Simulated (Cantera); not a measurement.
Si + HBr + N2 (silicon etching in halogen gases)

Feed: 1 mol Si, 1.1 mol HBr, 0.6 mol N2, held at 1498.15 K.

These are equilibrium values from Cantera (NASA tables, ideal gas, pure condensed phases), not measurements of a reactor. Candidate condensed phases: Br2, Si, Si3N4; 28 gas species. N2 is the only nitrogen source here; it is nearly inert below about 1500 K, so the nitride shown seldom forms there in practice. The tables' values for SiBr3, SiBr are old estimates; treat these amounts as uncertain. The numbers say what is thermodynamically allowed, not how fast it happens.

From 1.00 Pa to 13.0 Pa the condensed part is Si(s). From 46.0 Pa to 100000 Pa the condensed part is Si3N4(s). The main Si-bearing gas is SiBr2 at 1.00 Pa and SiBr4 at 100000 Pa. The share of Si in condensed phases is highest at 100000 Pa (83.8 %) and lowest at 46.0 Pa (61.5 %).

```json
[
 {"P (Pa)": "1", "x HBr": "0.126", "x N2": "0.326", "x H2": "0.235", "x SiBr2": "0.164", "x Br": "0.143", "x SiBr4": "6.21e-7", "x SiBr3": "7.31e-5", "n Si(s)": "0.693", "n Si3N4(s)": "0"},
 {"P (Pa)": "3.60", "x HBr": "0.139", "x N2": "0.338", "x H2": "0.239", "x SiBr2": "0.198", "x Br": "0.0827", "x SiBr4": "3.26e-6", "x SiBr3": "0.000184", "n Si(s)": "0.646", "n Si3N4(s)": "0"},
 {"P (Pa)": "13", "x HBr": "0.147", "x N2": "0.345", "x H2": "0.242", "x SiBr2": "0.218", "x Br": "0.0457", "x SiBr4": "1.44e-5", "x SiBr3": "0.000406", "n Si(s)": "0.618", "n Si3N4(s)": "0"},
 {"P (Pa)": "46", "x HBr": "0.219", "x N2": "0.145", "x H2": "0.310", "x SiBr2": "0.292", "x Br": "0.0319", "x SiBr4": "0.000117", "x SiBr3": "0.00134", "n Si(s)": "0", "n Si3N4(s)": "0.205"},
 {"P (Pa)": "170", "x HBr": "0.295", "x N2": "0.128", "x H2": "0.284", "x SiBr2": "0.265", "x Br": "0.0234", "x SiBr4": "0.000784", "x SiBr3": "0.00331", "n Si(s)": "0", "n Si3N4(s)": "0.219"},
 {"P (Pa)": "600", "x HBr": "0.377", "x N2": "0.107", "x H2": "0.258", "x SiBr2": "0.230", "x Br": "0.0167", "x SiBr4": "0.00429", "x SiBr3": "0.00720", "n Si(s)": "0", "n Si3N4(s)": "0.234"},
 {"P (Pa)": "2200", "x HBr": "0.454", "x N2": "0.0834", "x H2": "0.241", "x SiBr2": "0.178", "x Br": "0.0109", "x SiBr4": "0.0189", "x SiBr3": "0.0133", "n Si(s)": "0", "n Si3N4(s)": "0.251"},
 {"P (Pa)": "7700", "x HBr": "0.503", "x N2": "0.0617", "x H2": "0.246", "x SiBr2": "0.113", "x Br": "0.00637", "x SiBr4": "0.0508", "x SiBr3": "0.0174", "n Si(s)": "0", "n Si3N4(s)": "0.266"},
 {"P (Pa)": "28000", "x HBr": "0.518", "x N2": "0.0469", "x H2": "0.266", "x SiBr2": "0.0565", "x Br": "0.00331", "x SiBr4": "0.0901", "x SiBr3": "0.0164", "n Si(s)": "0", "n Si3N4(s)": "0.276"},
 {"P (Pa)": "100000", "x HBr": "0.509", "x N2": "0.0410", "x H2": "0.288", "x SiBr2": "0.0236", "x Br": "0.00165", "x SiBr4": "0.120", "x SiBr3": "0.0122", "n Si(s)": "0", "n Si3N4(s)": "0.279"}
]
```
x: gas mole fraction; n: condensed amount in mol.
